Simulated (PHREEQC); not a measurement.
0.29 g of hydrous ferric oxide (600 m²/g; 0.2 weak and 0.005 strong sites per Fe, Dzombak-Morel constants, diffuse double layer) in 1 kg of water with 0.001 mol/kgw of an inert sodium salt and 1.2e-05 mol/kgw ZnCl2 and 1.9e-05 mol/kgw CdCl2, at 25 °C; the pH is set by adding NaOH or the inert anion's acid. O2 is buffered at 0.21 atm. The system is closed to CO2. Precipitation was switched off in this run.

The numbers come from PHREEQC with the ion-association model, wateq4f.dat.

Q: Predict Zn sorbed (%), Cd sorbed (%), surface charge σ (C/m²) at pH = 4.5, 7.88, 9.

A: 
| pH | Zn sorbed (%) | Cd sorbed (%) | surface charge σ (C/m²) |
|---|---|---|---|
| 4.5 | 0.2 | 0.1 | 0.082 |
| 7.88 | 99.6 | 98.0 | 0.001 |
| 9 | 100.0 | 100.0 | -0.004 |

Complexes and solids missing from the database can't appear. The oxide is taken as insoluble; below pH 4 it would dissolve.
